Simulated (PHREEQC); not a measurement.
Part of a PHREEQC output (ion-association model, phreeqc.dat) (species under 1e-09 mol/kgw left out):

```
Initial solution 1.

-----------------------------Solution composition------------------------------

	Elements           Molality       Moles

	Mg                3.300e-05   3.300e-05
	N(5)              4.000e-02   4.000e-02
	Pb                2.000e-02   2.000e-02
	S(6)              3.300e-05   3.300e-05

----------------------------Description of solution----------------------------

                                       pH  =   4.788      Charge balance
                                       pe  =   4.000
    Specific Conductance (µS/cm,  25°C)  = 3979
                        Density (g/cm³)  =   1.00282
                               Volume (L)  =   1.00380
                        Activity of water  =   0.999
                 Ionic strength (mol/kgw)  =   5.243e-02
                       Mass of water (kg)  =   1.000e+00
                 Total alkalinity (eq/kg)  =  -2.220e-13
                       Temperature (°C)  =  25.00
                  Electrical balance (eq)  =  -4.049e-12
 Percent error, 100*(Cat-|An|)/(Cat+|An|)  =  -0.00
                               Iterations  =   7
                                  Total H  = 1.110125e+02
                                  Total O  = 5.562637e+01

----------------------------Distribution of species----------------------------

                                               Log       Log       Log    mole V
   Species          Molality    Activity  Molality  Activity     Gamma  cm³/mol

   H+              1.911e-05   1.628e-05    -4.719    -4.788    -0.070      0.00
   H2O             5.551e+01   9.990e-01     1.744    -0.000     0.000     18.07
Mg            3.300e-05
   Mg+2            3.298e-05   1.579e-05    -4.482    -4.802    -0.320    -21.30
   MgSO4           1.938e-08   1.961e-08    -7.713    -7.707     0.005      5.84
N(5)          4.000e-02
   NO3-            3.619e-02   2.906e-02    -1.441    -1.537    -0.095     29.68
   PbNO3+          3.805e-03   3.115e-03    -2.420    -2.507    -0.087     (0)
Pb            2.000e-02
   Pb+2            1.615e-02   7.245e-03    -1.792    -2.140    -0.348    -15.01
   PbNO3+          3.805e-03   3.115e-03    -2.420    -2.507    -0.087     (0)
   PbSO4           2.133e-05   2.159e-05    -4.671    -4.666     0.005     (0)
   PbOH+           1.059e-05   8.668e-06    -4.975    -5.062    -0.087     (0)
   Pb2OH+3         8.531e-06   1.406e-06    -5.069    -5.852    -0.783     (0)
   Pb(SO4)2-2      1.338e-09   6.005e-10    -8.873    -9.221    -0.348     (0)
S(6)          3.300e-05
   PbSO4           2.133e-05   2.159e-05    -4.671    -4.666     0.005     (0)
   SO4-2           1.164e-05   5.299e-06    -4.934    -5.276    -0.342     15.26
   MgSO4           1.938e-08   1.961e-08    -7.713    -7.707     0.005      5.84
   HSO4-           1.025e-08   8.389e-09    -7.989    -8.076    -0.087     40.46
   Pb(SO4)2-2      1.338e-09   6.005e-10    -8.873    -9.221    -0.348     (0)

------------------------------Saturation indices-------------------------------

  Phase               SI** log IAP   log K(298 K,   1 atm)

  Anglesite         0.37     -7.42   -7.79  PbSO4
  H2(g)           -17.63    -20.73   -3.10  H2
  H2O(g)           -1.50     -0.00    1.50  H2O
  O2(g)           -48.04    -50.93   -2.89  O2
  Pb(OH)2          -0.71      7.44    8.15  Pb(OH)2

**For a gas, SI = log10(fugacity). Fugacity = pressure * phi / 1 atm.
  For ideal gases, phi = 1.
```

Question: What share of the Pb does its main species hold, and what mean charge does dissolved Pb carry?

Answer: Pb+2 holds 81 % of the Pb; over all its species the charge per Pb is 1.81.

This is a speciation only: nothing precipitates in the calculation. Saturation is exceeded, for instance for Anglesite; the values hold only as long as no solid forms. Rows of some solids may be left out of the saturation table. The pe isn't typed and stays at its default of 4, so the indices of metals, sulfur and redox gases mean little. The printed conductance leaves out ions that have no diffusion coefficient in the database.
